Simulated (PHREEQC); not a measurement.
Solution (25 °C): 9.7 mmol/kgw NaAsO2. Closed to the air; pH follows from the charge balance.

All values are PHREEQC results (ion-association model, wateq4f.dat), not measurements.

This is a speciation only: nothing precipitates in the calculation.

Question: What pH does the model give?

Answer: pH 10.51.

Question: In which forms is As present?

Answer: H2AsO3- 96 %, H3AsO3 3.7 % of the As.

Complexes and solids missing from the database can't appear.
